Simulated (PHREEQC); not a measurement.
TMAH is added in steps, without added water, to 1 kg of water holding 0.0034 mol/kgw NaAsO2 and 0.017 mol/kgw NaHCO3, at 25 °C. The system is closed to oxygen. CO2 from the air is kept out. Only these solids could form: Arsenolite, Nahcolite, Natron.

Base run: PHREEQC, ion-association model, wateq4f.dat. Each further column changes one thing. The table gives pH.

| TMAH added (mol) | base | NaHCO3 replaced by NaCl at the same molality | NaAsO2 replaced by NaBr at the same molality | 0.00048 mol/kgw HF added | no solid may form |
|---|---|---|---|---|---|
| 0 | 9.11 | 10.26 | 8.18 | 9.02 | 9.11 |
| 0.00175 | 9.38 | 11.18 | 9.13 | 9.31 | 9.38 |
| 0.002625 | 9.49 | 11.36 | 9.32 | 9.43 | 9.49 |
| 0.004375 | 9.68 | 11.57 | 9.59 | 9.63 | 9.68 |
| 0.00525 | 9.76 | 11.65 | 9.70 | 9.72 | 9.76 |
| 0.007 | 9.93 | 11.77 | 9.89 | 9.88 | 9.93 |
| 0.00875 | 10.09 | 11.87 | 10.06 | 10.04 | 10.09 |
| 0.009625 | 10.17 | 11.91 | 10.14 | 10.12 | 10.17 |
| 0.01137 | 10.33 | 11.98 | 10.31 | 10.29 | 10.33 |
| 0.01225 | 10.42 | 12.01 | 10.41 | 10.37 | 10.42 |
| 0.014 | 10.63 | 12.07 | 10.62 | 10.57 | 10.63 |

(CH3)4N+ isn't in the database: it is added as a free cation with an ion size of 4 Å. Solids allowed in the column 'NaHCO3 replaced by NaCl at the same molality': Arsenolite, Halite. Solids allowed in the column 'NaAsO2 replaced by NaBr at the same molality': Nahcolite, Natron.
